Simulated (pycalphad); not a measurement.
An equivalent pycalphad script:

```python
from pycalphad import Database, equilibrium, calculate, variables as v
import numpy as np
db = Database('COST507.tdb')
comps = ['AL', 'N', 'VA']
phases = ['ALN', 'FCC_A1', 'GAS', 'LIQUID']
eq = equilibrium(db, comps, phases, {v.X('N'): 0.1995, v.T: np.arange(2900, 499, -50), v.P: 101325, v.N: 1}, output=['HM', 'SM'])
```

Source of the numbers: pycalphad with the COST 507 light-alloy database (1999); pressure 1 atm. The data set is of 1999 and partly superseded. Amounts are mole fractions of atoms. Kinetics are ignored, which matters at the lower temperatures.

Results at three of the temperatures:

```
T = 2600.00 K, P = 101325 Pa, N = 1 mol of atoms
G = -215949 J/mol, H = 7791 J/mol, S = 86.05 J/(mol K)  (SER reference)
chemical potentials (J/mol): Al -188587, N -325739
phase             fraction      x(Al)       x(N)
LIQUID              0.6029     0.9985     0.0015
ALN                 0.3971     0.5000     0.5000
```

```
T = 1800.00 K, P = 101325 Pa, N = 1 mol of atoms
G = -151144 J/mol, H = -15597 J/mol, S = 75.30 J/(mol K)  (SER reference)
chemical potentials (J/mol): Al -109782, N -317111
phase             fraction      x(Al)       x(N)
LIQUID              0.6022     0.9990    0.00098
ALN                 0.3978     0.5000     0.5000
```

```
T = 1300.00 K, P = 101325 Pa, N = 1 mol of atoms
G = -115733 J/mol, H = -30137 J/mol, S = 65.84 J/(mol K)  (SER reference)
chemical potentials (J/mol): Al -66073, N -314995
phase             fraction      x(Al)       x(N)
LIQUID              0.6017     0.9994   0.000553
ALN                 0.3983     0.5000     0.5000
```

Changes of the phase set, refined by bisection:

| T (°C) | phases above | phases below |
|---|---|---|
| 2496.3 | gas | gas + liquid |
| 2434.6 | gas + liquid | ALN + liquid |
| 660.2 | ALN + liquid | ALN + fcc |

Database names, with the compositions (at.%) that they take in these runs: ALN: Al 50 N 50.
